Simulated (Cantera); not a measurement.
Standard-state values (1 bar) from the NASA 1993 polynomials, evaluated with Cantera. Values are per mole of reaction as written; species without (g) are pure solids or liquids, kept so even where they would boil at 1 bar.

2 CsOH → 2 Cs + O(g) + H2O(g)

```csv
T (K),ΔH° (kJ),ΔS° (J/K),ΔG° (kJ),log10 K,condensed phases
300,840.8,322.8,743.9,-129.53,"CsOH(s), Cs(s)"
573,820.6,284.3,657.7,-59.96,"CsOH(s), Cs(l)"
598,810.3,266.7,650.8,-56.84,"CsOH(l), Cs(l)"
623,…,…,…,…,"CsOH(l), Cs(l)"
648,808.0,263.0,637.5,-51.39,"CsOH(l), Cs(l)"
673,806.8,261.3,631.0,-48.97,"CsOH(l), Cs(l)"
698,…,…,…,…,"CsOH(l), Cs(l)"
723,804.5,258.0,618.0,-44.65,"CsOH(l), Cs(l)"
748,…,…,…,…,"CsOH(l), Cs(l)"
773,802.2,254.9,605.2,-40.89,"CsOH(l), Cs(l)"
```

What belongs in the gaps?


- 623, ΔH° (kJ): 809.1
- 623, ΔS° (J/K): 264.8
- 623, ΔG° (kJ): 644.1
- 623, log10 K: -54.01
- 698, ΔH° (kJ): 805.7
- 698, ΔS° (J/K): 259.6
- 698, ΔG° (kJ): 624.5
- 698, log10 K: -46.73
- 748, ΔH° (kJ): 803.4
- 748, ΔS° (J/K): 256.4
- 748, ΔG° (kJ): 611.6
- 748, log10 K: -42.71
